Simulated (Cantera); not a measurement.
A perfectly stirred reactor is fed with 9.98 % C2H4, 15.0 % O2, 75.0 % N2, equivalence ratio 2.0, at 0.355 atm; it is adiabatic with a 325 K inlet, and is followed from long to short residence time, starting on the burning branch (τ in s: 0.18, 0.078, 0.033, 0.014, 0.006, 0.0025, 0.0011, 0.00046, 0.0002, 8.3e-05, 3.5e-05, 1.5e-05, 6.3e-06).

Cantera simulation using GRI-Mech 3.0 (53 species, 325 reactions); the numbers are that mechanism's predictions, not measurements. GRI-Mech 3.0 was tuned for natural gas; its chemistry of ethylene as a main component is partial and can be far from experiment.

Problem. Predict: blow-out, bracketed by the residence times tried; x(C2H4) at τ = 0.180 s; x(O2) at τ = 0.180 s; x(HO2) at τ = 0.180 s; x(OH) at τ = 0.180 s; x(C2H4) at τ = 1.10 ms; x(O2) at τ = 1.10 ms; x(HO2) at τ = 1.10 ms; x(OH) at τ = 1.10 ms.

Solution. 
```json
{
  "blow_out_bracketed_by_the_residence_times_tried": "burning at 1.10 ms, out at 0.460 ms",
  "x(C2H4) at τ = 0.180 s": "0.000135",
  "x(O2) at τ = 0.180 s": "0.000517",
  "x(HO2) at τ = 0.180 s": "5.48e-8",
  "x(OH) at τ = 0.180 s": "2.54e-5",
  "x(C2H4) at τ = 1.10 ms": "0.00675",
  "x(O2) at τ = 1.10 ms": "0.0177",
  "x(HO2) at τ = 1.10 ms": "1.83e-5",
  "x(OH) at τ = 1.10 ms": "0.000134"
}
```
